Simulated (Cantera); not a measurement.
Adiabatic ignition

An adiabatic, constant-pressure homogeneous reactor starts with 20.2 % CO, 17.2 % H₂, 3.64 % CH₄, 12.4 % O₂, 46.5 % N₂, at 1450 K and 3.06 atm.

Cantera simulation using GRI-Mech 3.0 (53 species, 325 reactions); the numbers are that mechanism's predictions, not measurements.

```
t (s)     T (K)   x CO    x H₂     x CH₄    x CH₂O      x NO   x H₂O₂
--------  -----  -----  ------  --------  --------  --------  -------
4.00e-6    1450  0.202   0.172    0.0364   1.69e-7    <1e-12  6.49e-8
1.00e-5    1468  0.202   0.169    0.0344  0.000221  4.52e-10  3.76e-6
2.52e-5    2457  0.190  0.0832  1.14e-12   1.29e-8   3.69e-5  2.07e-7
6.34e-5    2710  0.195  0.0855  3.17e-12   1.80e-8  0.000132  1.03e-7
0.000159   2770  0.196  0.0862  8.24e-12   2.09e-8  0.000264  7.14e-8
0.000400   2772  0.196  0.0864  8.88e-12   2.12e-8  0.000516  6.88e-8
0.00100    2769  0.196  0.0867  9.06e-12   2.12e-8  0.000930  6.76e-8
0.00252    2768  0.197  0.0868  9.17e-12   2.13e-8   0.00119  6.69e-8
0.00634    2768  0.197  0.0868  9.18e-12   2.13e-8   0.00121  6.68e-8
0.0159     2768  0.197  0.0868  9.18e-12   2.13e-8   0.00121  6.68e-8
0.0400     2768  0.197  0.0868  9.18e-12   2.13e-8   0.00121  6.68e-8
0.100      2768  0.197  0.0868  9.18e-12   2.13e-8   0.00121  6.68e-8
0.252      2768  0.197  0.0868  9.18e-12   2.13e-8   0.00121  6.68e-8
0.634      2768  0.197  0.0868  9.18e-12   2.13e-8   0.00121  6.68e-8
1.59       2768  0.197  0.0868  9.18e-12   2.13e-8   0.00121  6.68e-8
4.00       2768  0.197  0.0868  9.18e-12   2.13e-8   0.00121  6.68e-8
```
x: mole fraction; the columns are a selection and need not sum to one.

The time of steepest temperature rise comes out as 18.1 µs. The temperature at 4.00 s comes out as 2768 K and the equilibrium temperature is 2768 K. The x(CO) at 4.00 s is 0.197 (gas-phase equilibrium 0.197) and the x(H₂) at 4.00 s is 0.0868 (gas-phase equilibrium 0.0868). The x(CH₄) at 4.00 s comes out as 9.18e-12 (gas-phase equilibrium 1.05e-11).
